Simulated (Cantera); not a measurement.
Input (Python, Cantera) and output of one run.

```python
import numpy as np
import cantera as ct

gas_names = [...]  # 139 gases of nasa_gas.yaml made of C, H, N, O, Ti
cond_names = """
    C(gr) C6H6(L) C7H8(L) C8H18(L),n-octa H2O(s) H2O(L) Ti(a) Ti(b) Ti(L) TiC(s) TiC(L) TiN(s) TiN(L)
    TiO(a) TiO(b) TiO(L) TiO2(ru) TiO2(L) Ti2O3(a) Ti2O3(b) Ti2O3(L) Ti3O5(a) Ti3O5(b) Ti3O5(L) Ti4O7(s)
    Ti4O7(L)
""".split()


# ... load() reads the species with a 1 bar reference pressure and builds the phases ...
atoms = {
    'Ti(NMe2)4': {'Ti': 1, 'C': 8, 'H': 24, 'N': 4},
    'H2O': {'H': 2, 'O': 1},
    'H2': {'H': 2},
    'CH4': {'C': 1, 'H': 4},
}
top_T = {'C(gr)': 4500}  # K; cautious upper limits of use, not melting points


# ... equilibrate(T, P, feed) seeds the gas with the atoms and calls Mixture.equilibrate('TP', solver="vcs", rtol=1e-11, max_steps=5000) ...
results = []
T = 2048.15  # K
P = 15000  # Pa
for m in [3.3, 4.1, 5.1, 6.4, 7.9, 9.9, 12, 15, 19]:
    feed = {'Ti(NMe2)4': 1, 'H2O': m, 'H2': 100, 'CH4': 0.13}  # mol
    mix = equilibrate(T, P, feed)
    results.append((T, P, feed, dict(zip(mix.species_names, mix.species_moles))))
    x = sorted(zip(gas.X, gas.species_names), reverse=True)
    print(f"T = {T:g} K  P = {P:g} Pa  n(H2O) = {m:g} mol  gas = {mix.phase_moles(0):.4g} mol")
    print("   x: " + "  ".join(f"{s} {v:.3e}" for v, s in x if v > 1e-05))
    print("   condensed (mol): " + ("  ".join(f"{mix.phase(i).name} {mix.phase_moles(i):.4g}"
          for i in range(1, mix.n_phases) if mix.phase_moles(i) > 1e-12) or "none"))
```

Output:

```
T = 2048.15 K  P = 15000 Pa  n(H2O) = 3.3 mol  gas = 121.2 mol
   x: H2 9.484e-01  CO 2.723e-02  N2 1.536e-02  H 5.636e-03  HCN 2.142e-03  C2H2,acetylene 9.953e-04  HNC 1.325e-04  CH4 5.056e-05
   condensed (mol): C(gr) 3.306  TiC(s) 1
T = 2048.15 K  P = 15000 Pa  n(H2O) = 4.1 mol  gas = 122.8 mol
   x: H2 9.425e-01  CO 3.339e-02  N2 1.516e-02  H 5.619e-03  HCN 2.121e-03  C2H2,acetylene 9.891e-04  HNC 1.313e-04  CH4 4.993e-05
   condensed (mol): C(gr) 2.503  TiC(s) 1
T = 2048.15 K  P = 15000 Pa  n(H2O) = 5.1 mol  gas = 124.8 mol
   x: H2 9.354e-01  CO 4.086e-02  N2 1.491e-02  H 5.597e-03  HCN 2.095e-03  C2H2,acetylene 9.815e-04  HNC 1.297e-04  CH4 4.917e-05
   condensed (mol): C(gr) 1.5  TiC(s) 1
T = 2048.15 K  P = 15000 Pa  n(H2O) = 6.4 mol  gas = 127.4 mol
   x: H2 9.264e-01  CO 5.023e-02  N2 1.460e-02  H 5.570e-03  HCN 2.063e-03  C2H2,acetylene 9.721e-04  HNC 1.277e-04  CH4 4.823e-05
   condensed (mol): C(gr) 0.1958  TiC(s) 1
T = 2048.15 K  P = 15000 Pa  n(H2O) = 7.9 mol  gas = 130 mol
   x: H2 9.212e-01  CO 6.071e-02  N2 1.240e-02  H 5.555e-03  HCN 3.998e-05  H2O 3.868e-05
   condensed (mol): TiC(s) 0.2294  TiN(s) 0.7704
T = 2048.15 K  P = 15000 Pa  n(H2O) = 9.9 mol  gas = 132.7 mol
   x: H2 9.161e-01  CO 6.126e-02  N2 1.508e-02  H 5.539e-03  H2O 2.009e-03  CO2 2.823e-05
   condensed (mol): Ti2O3(b) 0.4997
T = 2048.15 K  P = 15000 Pa  n(H2O) = 12 mol  gas = 134.8 mol
   x: H2 9.032e-01  CO 6.010e-02  H2O 1.611e-02  N2 1.484e-02  H 5.500e-03  CO2 2.254e-04  OH 1.069e-05
   condensed (mol): Ti3O5(b) 0.3332
T = 2048.15 K  P = 15000 Pa  n(H2O) = 15 mol  gas = 137.8 mol
   x: H2 8.844e-01  CO 5.850e-02  H2O 3.663e-02  N2 1.452e-02  H 5.443e-03  CO2 5.093e-04  OH 2.456e-05
   condensed (mol): Ti4O7(L) 0.2499
T = 2048.15 K  P = 15000 Pa  n(H2O) = 19 mol  gas = 141.8 mol
   x: H2 8.597e-01  H2O 6.341e-02  CO 5.647e-02  N2 1.411e-02  H 5.366e-03  CO2 8.753e-04  OH 4.311e-05
   condensed (mol): Ti4O7(L) 0.2499
```

Cantera equilibrium calculation (NASA polynomials, part measured and part estimated; ideal gas, pure solids and liquids). The feed counts by its element totals alone. Mutual solubility and eutectic melting of coexisting phases are not modelled. TiN, TiC: taken at fixed stoichiometry. Condensed phases not in the tables: Magnéli phases beyond Ti4O7, solid solutions among these carbides, nitrides and lower oxides.
